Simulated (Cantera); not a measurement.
Mixture: 10.9 % CH₃OH, 21.8 % O₂, 63.1 % N₂, 4.24 % CO₂, equivalence ratio 0.75, at 9.67 atm, adiabatic and at constant volume. Ignition delay is the time to a rise of 400 K.

Model: GRI-Mech 3.0 (53 species, 325 reactions), integrated in Cantera. GRI-Mech 3.0 was tuned for natural gas; its chemistry of methanol as a main component is partial and can be far from experiment.

Question: At T0 = 1623 K, what is the delay, and which 6 reactions control it most (d ln τ / d ln k, from doubling and halving each rate constant)?

Answer: The delay is 9.79 µs.
| reaction | d ln τ / d ln k | faster rate |
|---|---|---|
| 2 OH (+M) <=> H2O2 (+M) | -0.24 | shortens it |
| CH3 + OH (+M) <=> CH3OH (+M) | -0.20 | shortens it |
| CH2O + HO2 <=> H2O2 + HCO | -0.20 | shortens it |
| CH2(S) + H2O (+M) <=> CH3OH (+M) | -0.17 | shortens it |
| CH3OH + OH <=> CH3O + H2O | -0.14 | shortens it |
| H + O2 <=> O + OH | -0.13 | shortens it |
